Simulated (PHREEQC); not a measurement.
Predominance of As at 25 °C: total As 7e-06 mol/kgw, in an inert sodium salt; pH is set by adding NaOH or an inert acid, and the ionic strength runs from 0.010 to 0.15 mol/kgw over the map. No CO2 enters from the air. The second axis is pe, inside the stability field of water, with full redox equilibrium. The run lets Arsenolite, As_native precipitate or redissolve, and no other solid.  Each point names the form that holds most of the As.

Equilibrium calculation in PHREEQC: ion-association model, wateq4f.dat.

Q: Which form predominates at each of these points? (1) pH 5, pe -1 (Eh -0.06 V); (2) pH 1, pe 11 (Eh 0.65 V); (3) pH 6, pe -1 (Eh -0.06 V); (4) pH 13, pe -5.5 (Eh -0.33 V); (5) pH 1, pe 12.5 (Eh 0.74 V); (6) pH 4, pe 8 (Eh 0.47 V); (7) pH 9, pe 2 (Eh 0.12 V).

A: (1) H3AsO3 (aq); (2) H3AsO4 (aq); (3) H3AsO3 (aq); (4) AsO4-3; (5) H3AsO4 (aq); (6) H2AsO4-; (7) HAsO4-2.

Phases and species missing from the database can't appear, and slow reactions may keep a real system off this map.
